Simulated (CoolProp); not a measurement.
The fluid at 293.15 K and 0.00805 MPa is throttled through a valve to 0.00559 MPa with no heat exchange. The same conditions are run with several fluids, on thermodynamics alone (safety and materials aside).

Values from CoolProp's reference Helmholtz-energy equation of state of each fluid (acetone: Lemmon 2006; normal hydrogen: Leachman 2009; CH3F (R41): Lemmon 2006; hydrogen chloride: Thol 2018; R134a: Tillner-Roth 1994).

```
fluid              temperature change (K)  final density (kg/m³)
-----------------  ----------------------  ---------------------
acetone                               ___                    ___
normal hydrogen                       ___                    ___
CH3F (R41)                           -0.0                    ___
hydrogen chloride                    -0.0                    ___
R134a                                 ___                    ___
```

Q: Complete the blanks.

A: 
- acetone, temperature change (K): -0.4
- acetone, final density (kg/m³): 0.134
- normal hydrogen, temperature change (K): +0.0
- normal hydrogen, final density (kg/m³): 0.00462
- CH3F (R41), final density (kg/m³): 0.0781
- hydrogen chloride, final density (kg/m³): 0.0837
- R134a, temperature change (K): -0.1
- R134a, final density (kg/m³): 0.234
